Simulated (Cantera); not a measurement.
A perfectly stirred reactor is fed with C₂H₆ : O₂ : N₂ = 1 : 2.5 : 19 (molar parts), at 1.68 atm; it is adiabatic with a 525 K inlet, and is followed from long to short residence time, starting on the burning branch (τ in s: 0.16, 0.059, 0.022, 0.0083, 0.0031, 0.0012, 0.00043, 0.00016, 6.1e-05).

Detailed kinetics in Cantera: GRI-Mech 3.0 (53 species, 325 reactions).

**Question.** What does this change do: inlet temperature 525 to 550 K?

**Answer.** 
```csv
quantity,before,after
"blow-out, bracketed by the residence times tried","burning at 8.30 ms, out at 3.10 ms","burning at 3.10 ms, out at 1.20 ms"
x(C₂H₆) at τ = 0.160 s,2.59e-5,2.20e-5
x(O₂) at τ = 0.160 s,0.000861,0.000780
x(N₂O) at τ = 0.160 s,2.43e-9,2.37e-9
x(NO) at τ = 0.160 s,1.31e-6,1.82e-6
x(H₂O) at τ = 0.160 s,0.0931,0.0931
x(C₂H₆) at τ = 3.10 ms,0.0444,0.000446
x(O₂) at τ = 3.10 ms,0.111,0.0100
x(N₂O) at τ = 3.10 ms,<1e-12,2.21e-8
x(NO) at τ = 3.10 ms,<1e-12,8.53e-7
x(H₂O) at τ = 3.10 ms,<1e-12,0.0899
```

**Question.** What does this change do: C2H6 1 to 1.3 parts?

**Answer.** 
```json
[
 {"quantity": "blow-out, bracketed by the residence times tried", "before": "burning at 8.30 ms, out at 3.10 ms", "after": "burning at 8.30 ms, out at 3.10 ms"},
 {"quantity": "x(C₂H₆) at τ = 0.160 s", "before": "2.59e-5", "after": "0.000125"},
 {"quantity": "x(O₂) at τ = 0.160 s", "before": "0.000861", "after": "0.00184"},
 {"quantity": "x(N₂O) at τ = 0.160 s", "before": "2.43e-9", "after": "2.82e-9"},
 {"quantity": "x(NO) at τ = 0.160 s", "before": "1.31e-6", "after": "1.67e-8"},
 {"quantity": "x(H₂O) at τ = 0.160 s", "before": "0.0931", "after": "0.0867"},
 {"quantity": "x(C₂H₆) at τ = 3.10 ms", "before": "0.0444", "after": "0.0570"},
 {"quantity": "x(O₂) at τ = 3.10 ms", "before": "0.111", "after": "0.110"},
 {"quantity": "x(N₂O) at τ = 3.10 ms", "before": "<1e-12", "after": "<1e-12"},
 {"quantity": "x(NO) at τ = 3.10 ms", "before": "<1e-12", "after": "<1e-12"},
 {"quantity": "x(H₂O) at τ = 3.10 ms", "before": "<1e-12", "after": "<1e-12"}
]
```

**Question.** What does this change do: pressure from 1.68 atm to 10.9 atm?

**Answer.** 
| quantity | before | after |
|---|---|---|
| blow-out, bracketed by the residence times tried | burning at 8.30 ms, out at 3.10 ms | burning at 1.20 ms, out at 0.430 ms |
| x(C₂H₆) at τ = 0.160 s | 2.59e-5 | 2.33e-5 |
| x(O₂) at τ = 0.160 s | 0.000861 | 0.000662 |
| x(N₂O) at τ = 0.160 s | 2.43e-9 | 5.02e-9 |
| x(NO) at τ = 0.160 s | 1.31e-6 | 6.60e-8 |
| x(H₂O) at τ = 0.160 s | 0.0931 | 0.0939 |
| x(C₂H₆) at τ = 3.10 ms | 0.0444 | 0.000283 |
| x(O₂) at τ = 3.10 ms | 0.111 | 0.00511 |
| x(N₂O) at τ = 3.10 ms | <1e-12 | 6.41e-8 |
| x(NO) at τ = 3.10 ms | <1e-12 | 1.14e-7 |
| x(H₂O) at τ = 3.10 ms | <1e-12 | 0.0937 |
